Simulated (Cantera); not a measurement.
# Dilute partial oxidation

An isothermal, constant-pressure homogeneous reactor starts with 0.388 % C₂H₆, 2.62 % O₂, 97.0 % N₂, equivalence ratio 0.52, at 950 K and 130000 Pa.

Computed with Cantera and GRI-Mech 3.0 (53 species, 325 reactions). Below about 1000 K GRI-Mech 3.0 lacks low-temperature oxidation paths.

```json
[
 {"t (s)": "7.00e-5", "x C₂H₆": "0.00388", "x O₂": "0.0262", "x CH₂O": "<1e-12", "x H₂O": "<1e-12", "x CO₂": "<1e-12"},
 {"t (s)": "0.000305", "x C₂H₆": "0.00388", "x O₂": "0.0262", "x CH₂O": "<1e-12", "x H₂O": "<1e-12", "x CO₂": "<1e-12"},
 {"t (s)": "0.00133", "x C₂H₆": "0.00388", "x O₂": "0.0262", "x CH₂O": "1.44e-11", "x H₂O": "1.76e-11", "x CO₂": "<1e-12"},
 {"t (s)": "0.00581", "x C₂H₆": "0.00388", "x O₂": "0.0262", "x CH₂O": "2.03e-10", "x H₂O": "2.50e-10", "x CO₂": "<1e-12"},
 {"t (s)": "0.0253", "x C₂H₆": "0.00388", "x O₂": "0.0262", "x CH₂O": "1.84e-9", "x H₂O": "2.33e-9", "x CO₂": "<1e-12"},
 {"t (s)": "0.111", "x C₂H₆": "0.00388", "x O₂": "0.0262", "x CH₂O": "1.47e-8", "x H₂O": "2.46e-8", "x CO₂": "<1e-12"},
 {"t (s)": "0.482", "x C₂H₆": "0.00388", "x O₂": "0.0262", "x CH₂O": "1.31e-7", "x H₂O": "8.19e-7", "x CO₂": "1.66e-12"},
 {"t (s)": "2.10", "x C₂H₆": "0.00382", "x O₂": "0.0262", "x CH₂O": "8.83e-7", "x H₂O": "5.33e-5", "x CO₂": "1.28e-9"},
 {"t (s)": "9.17", "x C₂H₆": "<1e-12", "x O₂": "0.0139", "x CH₂O": "5.15e-9", "x H₂O": "0.0116", "x CO₂": "0.00516"},
 {"t (s)": "40.0", "x C₂H₆": "<1e-12", "x O₂": "0.0127", "x CH₂O": "<1e-12", "x H₂O": "0.0116", "x CO₂": "0.00758"}
]
```
x: mole fraction; the columns are a selection and need not sum to one.

Equilibrium at this temperature and pressure: C₂H₆ <1e-12, O₂ 0.0126, CH₂O <1e-12, H₂O 0.0116, CO₂ 0.00774 (gas phase only).
